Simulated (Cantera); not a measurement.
Input (Python, Cantera) and output of one run.

```python
import numpy as np
import cantera as ct

gas_names = """
    O2 N2
""".split()
cond_names = """
    B(b) BN(s) B2O3(L)
""".split()


# ... load() reads the species with a 1 bar reference pressure and builds the phases ...
species = {s.name: s for s in load("nasa_gas.yaml", gas_names) + load("nasa_condensed.yaml", cond_names)}
T = 1050
g = {n: (s.thermo.h(T) - T * s.thermo.s(T)) / (ct.gas_constant * T * np.log(10)) for n, s in species.items()}
valid = cond_names  # the entries whose range holds T


def stable(la, lb):
    # potentials (over RT ln 10) of the two non-metals from log10 p(O2) and log10 p(N2) in bar
    mu = {}
    mu["O"] = (g["O2"] + la) / 2
    mu["N"] = (g["N2"] + lb) / 2
    cost = {}
    for n in valid:
        c = species[n].composition
        cost[n] = (g[n] - sum(c.get(e, 0) * m for e, m in mu.items())) / c["B"]
    return min(cost, key=cost.get)


results = []
for lb in [0, -2.2, -4.4, -6.7, -8.9, -11.1, -13.3, -15.6, -17.8, -20]:
    row = [stable(la, lb) for la in [-38, -35.6, -33.2, -30.9, -28.5, -26.1, -23.8, -21.4, -19, -16.6, -14.2, -11.9, -9.5, -7.1, -4.8, -2.4, 0]]
    results.append(row)
    print(f"{lb:6.1f}  " + " ".join(f"{valid.index(n):x}" for n in row))
print("key: " + ", ".join(f"{i:x} {n}" for i, n in enumerate(valid)))
```

Output:

```
   0.0  1 1 1 1 1 1 1 2 2 2 2 2 2 2 2 2 2
  -2.2  1 1 1 1 1 1 2 2 2 2 2 2 2 2 2 2 2
  -4.4  1 1 1 1 1 1 2 2 2 2 2 2 2 2 2 2 2
  -6.7  1 1 1 1 1 2 2 2 2 2 2 2 2 2 2 2 2
  -8.9  1 1 1 1 2 2 2 2 2 2 2 2 2 2 2 2 2
 -11.1  1 1 1 1 2 2 2 2 2 2 2 2 2 2 2 2 2
 -13.3  1 1 1 2 2 2 2 2 2 2 2 2 2 2 2 2 2
 -15.6  1 1 2 2 2 2 2 2 2 2 2 2 2 2 2 2 2
 -17.8  0 0 2 2 2 2 2 2 2 2 2 2 2 2 2 2 2
 -20.0  0 0 2 2 2 2 2 2 2 2 2 2 2 2 2 2 2
key: 0 B(b), 1 BN(s), 2 B2O3(L)
```

Source: NASA polynomial tables (part measured, part estimated), evaluated in Cantera.
